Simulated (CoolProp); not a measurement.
The fluid at 293.15 K and 1.25 MPa (liquid) is heated at constant pressure to 394.6 K. The same conditions are run with several fluids, on thermodynamics alone (safety and materials aside).

Values from CoolProp's reference Helmholtz-energy equation of state of each fluid (o-xylene: Zhou 2012; n-perfluorobutane: Gao 2022; CF3OCH3 (HFE-143m): Akasaka 2012; R114: Platzer 1990; R142b: Lemmon 2006). The equations of Platzer and Polt are older, rougher fits.

Rank o-xylene, n-perfluorobutane, CF3OCH3 (HFE-143m), R114, R142b by heat (kJ/kg), highest first.

R142b (290), CF3OCH3 (HFE-143m) (282), R114 (196), o-xylene (194), n-perfluorobutane (175)

| fluid | final phase | final density (kg/m³) |
|---|---|---|
| o-xylene | liquid | 793 |
| n-perfluorobutane | gas | 112 |
| CF3OCH3 (HFE-143m) | gas | 43.1 |
| R114 | gas | 79.7 |
| R142b | gas | 44.2 |
